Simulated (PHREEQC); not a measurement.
Part of a PHREEQC output (ion-association model, phreeqc.dat) (species under 1e-09 mol/kgw left out):

```
Initial solution 1.

-----------------------------Solution composition------------------------------

	Elements           Molality       Moles

	Cl                4.200e-03   4.200e-03
	F                 1.952e-01   1.952e-01
	N(-3)             5.720e-02   5.720e-02
	Si                2.800e-02   2.800e-02

----------------------------Description of solution----------------------------

                                       pH  =   2.231      Charge balance
                                       pe  =   4.000
    Specific Conductance (µS/cm,  20°C)  = 5410
                        Density (g/cm³)  =   1.00130
                               Volume (L)  =   1.00440
                        Activity of water  =   0.998
                 Ionic strength (mol/kgw)  =   9.228e-02
                       Mass of water (kg)  =   1.000e+00
                 Total alkalinity (eq/kg)  =  -1.422e-01
                       Temperature (°C)  =  20.00
                  Electrical balance (eq)  =  -1.978e-13
 Percent error, 100*(Cat-|An|)/(Cat+|An|)  =  -0.00
                               Iterations  =  18
                                  Total H  = 1.112714e+02
                                  Total O  = 5.550622e+01

----------------------------Distribution of species----------------------------

                                               Log       Log       Log    mole V
   Species          Molality    Activity  Molality  Activity     Gamma  cm³/mol

   H+              7.075e-03   5.871e-03    -2.150    -2.231    -0.081      0.00
   H2O             5.551e+01   9.979e-01     1.744    -0.001     0.000     18.05
Cl            4.200e-03
   Cl-             4.200e-03   3.251e-03    -2.377    -2.488    -0.111     18.15
F             1.952e-01
   SiF6-2          2.800e-02   1.089e-02    -1.553    -1.963    -0.410     43.21
   HF              2.281e-02   2.330e-02    -1.642    -1.633     0.009     12.26
   F-              3.760e-03   2.893e-03    -2.425    -2.539    -0.114     -1.14
   HF2-            3.150e-04   2.480e-04    -3.502    -3.606    -0.104     22.05
N(-3)         5.720e-02
   NH4+            5.720e-02   4.309e-02    -1.243    -1.366    -0.123     17.99
   NH3             2.858e-09   2.920e-09    -8.544    -8.535     0.009     24.19
Si            2.800e-02
   SiF6-2          2.800e-02   1.089e-02    -1.553    -1.963    -0.410     43.21
   H4SiO4          6.281e-09   6.416e-09    -8.202    -8.193     0.009     52.53

------------------------------Saturation indices-------------------------------

  Phase               SI** log IAP   log K(293 K,   1 atm)

  Chalcedony       -4.58     -8.19   -3.61  SiO2
  H2(g)           -12.50    -15.59   -3.09  H2
  H2O(g)           -1.63     -0.00    1.63  H2O
  NH3(g)          -10.44     -8.53    1.90  NH3
  O2(g)           -59.99    -62.84   -2.85  O2
  Quartz           -4.14     -8.19   -4.06  SiO2
  SiO2(a)          -5.44     -8.19   -2.75  SiO2

**For a gas, SI = log10(fugacity). Fugacity = pressure * phi / 1 atm.
  For ideal gases, phi = 1.
```

Q: What share of the F does its main species hold, and what mean charge does dissolved F carry?

A: SiF6-2 holds 86 % of the F; over all its species the charge per F is -0.31.

No solid was allowed to form. Complexes and solids missing from the database can't appear. SiF6-2 is the database's only silicon fluoride. Rows of some solids may be left out of the saturation table. The pe isn't typed and stays at its default of 4, so the indices of metals, sulfur and redox gases mean little. The printed conductance leaves out ions that have no diffusion coefficient in the database.
